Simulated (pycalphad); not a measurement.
An equivalent pycalphad script:

```python
from pycalphad import Database, equilibrium, calculate, variables as v
import numpy as np
db = Database('COST507.tdb')
comps = ['AL', 'SI', 'C', 'VA']
phases = ['AL4C3', 'AL4SIC4', 'AL8SIC7', 'CSI', 'DIAMOND_A4', 'FCC_A1', 'GRAPHITE', 'LIQUID']
eq = equilibrium(db, comps, phases, {v.X('SI'): 0.0696, v.X('C'): 0.0278, v.T: np.arange(1850, 499, -40), v.P: 101325, v.N: 1}, output=['HM', 'SM'])
```

Computed with pycalphad from the COST 507 light-alloy database (1999), at 1 atm. The data set is of 1999 and partly superseded. Amounts are mole fractions of atoms.

Results at three of the temperatures:

```
T = 1850.00 K, P = 101325 Pa, N = 1 mol of atoms
G = -115689 J/mol, H = 57230 J/mol, S = 93.47 J/(mol K)  (SER reference)
chemical potentials (J/mol): Al -115714, Si -134705, C -67279
phase             fraction      x(Al)      x(Si)       x(C)
LIQUID              0.9459     0.9218     0.0733     0.0049
AL4C3               0.0541     0.5674     0.0041     0.4286
```

```
T = 1530.00 K, P = 101325 Pa, N = 1 mol of atoms
G = -86838 J/mol, H = 46155 J/mol, S = 86.92 J/(mol K)  (SER reference)
chemical potentials (J/mol): Al -86556, Si -98426, C -66979
phase             fraction      x(Al)      x(Si)       x(C)
LIQUID              0.9355     0.9257     0.0742   0.000162
AL4C3               0.0645     0.5679     0.0035     0.4286
```

```
T = 530.00 K, P = 101325 Pa, N = 1 mol of atoms
G = -18053 J/mol, H = 3712 J/mol, S = 41.07 J/(mol K)  (SER reference)
chemical potentials (J/mol): Al -16850, Si -11539, C -73424
phase             fraction      x(Al)      x(Si)       x(C)
FCC_A1              0.8710     0.9997   0.000252      1e-14
DIAMOND_A4          0.0654    5.7e-11     1.0000      1e-14
AL8SIC7             0.0635     0.5000     0.0625     0.4375
```

Changes of the phase set, refined by bisection:

| T (°C) | phases above | phases below |
|---|---|---|
| 1154.2 | AL4C3 + LIQUID | AL4C3 + AL8SIC7 + LIQUID |
| 1130.7 | AL4C3 + AL8SIC7 + LIQUID | AL8SIC7 + LIQUID |
| 614.6 | AL8SIC7 + LIQUID | AL8SIC7 + FCC_A1 + LIQUID |
| 604.5 | AL8SIC7 + FCC_A1 + LIQUID | AL4SIC4 + FCC_A1 + LIQUID |
| 577.0 | AL4SIC4 + FCC_A1 + LIQUID | AL4SIC4 + DIAMOND_A4 + FCC_A1 |
| 425 ± 1 | AL4SIC4 + DIAMOND_A4 + FCC_A1 | AL8SIC7 + DIAMOND_A4 + FCC_A1 |

Database names, with the compositions (at.%) that they take in these runs: AL4C3: Al 57 C 43; AL8SIC7: Al 50 C 44 Si 6; AL4SIC4: Al 44 C 44 Si 11. FCC_A1 is fcc; DIAMOND_A4 is diamond (Si).
